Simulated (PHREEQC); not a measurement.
Part of a PHREEQC output (ion-association model, phreeqc.dat) (species under 1e-09 mol/kgw left out):

```
Initial solution 1.

-----------------------------Solution composition------------------------------

	Elements           Molality       Moles

	Cl                2.000e-02   2.000e-02
	Mn(2)             6.800e-02   6.800e-02
	S(6)              6.808e-02   6.808e-02
	Zn                8.200e-05   8.200e-05

----------------------------Description of solution----------------------------

                                       pH  =   2.106      Charge balance
                                       pe  =   4.000
    Specific Conductance (µS/cm,  25°C)  = 10429
                        Density (g/cm³)  =   1.00691
                               Volume (L)  =   1.00407
                        Activity of water  =   0.998
                 Ionic strength (mol/kgw)  =   1.693e-01
                       Mass of water (kg)  =   1.000e+00
                 Total alkalinity (eq/kg)  =  -2.000e-02
                       Temperature (°C)  =  25.00
                  Electrical balance (eq)  =   1.162e-17
 Percent error, 100*(Cat-|An|)/(Cat+|An|)  =   0.00
                               Iterations  =  10
                                  Total H  = 1.110324e+02
                                  Total O  = 5.577854e+01

----------------------------Distribution of species----------------------------

                                               Log       Log       Log    mole V
   Species          Molality    Activity  Molality  Activity     Gamma  cm³/mol

   H+              9.734e-03   7.828e-03    -2.012    -2.106    -0.095      0.00
   H2O             5.551e+01   9.976e-01     1.744    -0.001     0.000     18.07
Cl            2.000e-02
   Cl-             1.891e-02   1.377e-02    -1.723    -1.861    -0.138     18.43
   MnCl+           1.078e-03   8.077e-04    -2.968    -3.093    -0.125     -2.89
   MnCl2           4.668e-06   4.854e-06    -5.331    -5.314     0.017     85.89
   ZnCl+           6.791e-07   4.963e-07    -6.168    -6.304    -0.136    -14.28
   MnCl3-          2.456e-08   1.841e-08    -7.610    -7.735    -0.125     44.13
   ZnCl2           6.881e-09   7.154e-09    -8.162    -8.145     0.017    102.03
Mn(2)         6.800e-02
   Mn+2            4.187e-02   1.440e-02    -1.378    -1.842    -0.464    -17.69
   MnSO4           2.504e-02   2.604e-02    -1.601    -1.584     0.017     22.54
   MnCl+           1.078e-03   8.077e-04    -2.968    -3.093    -0.125     -2.89
   MnCl2           4.668e-06   4.854e-06    -5.331    -5.314     0.017     85.89
   MnCl3-          2.456e-08   1.841e-08    -7.610    -7.735    -0.125     44.13
S(6)          6.808e-02
   SO4-2           3.273e-02   1.017e-02    -1.485    -1.993    -0.508     15.95
   MnSO4           2.504e-02   2.604e-02    -1.601    -1.584     0.017     22.54
   HSO4-           1.027e-02   7.738e-03    -1.989    -2.111    -0.123     40.62
   ZnSO4           3.070e-05   3.192e-05    -4.513    -4.496     0.017     21.71
   Zn(SO4)2-2      8.173e-06   2.638e-06    -5.088    -5.579    -0.491    -10.45
Zn            8.200e-05
   Zn+2            4.244e-05   1.339e-05    -4.372    -4.873    -0.501    -24.54
   ZnSO4           3.070e-05   3.192e-05    -4.513    -4.496     0.017     21.71
   Zn(SO4)2-2      8.173e-06   2.638e-06    -5.088    -5.579    -0.491    -10.45
   ZnCl+           6.791e-07   4.963e-07    -6.168    -6.304    -0.136    -14.28
   ZnCl2           6.881e-09   7.154e-09    -8.162    -8.145     0.017    102.03

------------------------------Saturation indices-------------------------------

  Phase               SI** log IAP   log K(298 K,   1 atm)

  H2(g)           -12.26    -15.36   -3.10  H2
  H2O(g)           -1.50     -0.00    1.50  H2O
  Hausmannite     -41.71     19.32   61.03  Mn3O4
  Manganite       -16.86      8.48   25.34  MnOOH
  O2(g)           -58.76    -61.66   -2.89  O2
  Pyrochroite     -12.83      2.37   15.20  Mn(OH)2
  Pyrolusite      -26.80     14.58   41.38  MnO2:H2O
  Zn(OH)2(e)      -12.16     -0.66   11.50  Zn(OH)2

**For a gas, SI = log10(fugacity). Fugacity = pressure * phi / 1 atm.
  For ideal gases, phi = 1.
```

### Question
What share of the S does its main species hold, and what mean charge does dissolved S carry?

### Answer
SO4-2 holds 48 % of the S; over all its species the charge per S is -1.11.

This is a speciation only: nothing precipitates in the calculation. Species that the database lacks are ignored. Rows of some solids may be left out of the saturation table. The pe isn't typed and stays at its default of 4, so the indices of metals, sulfur and redox gases mean little.
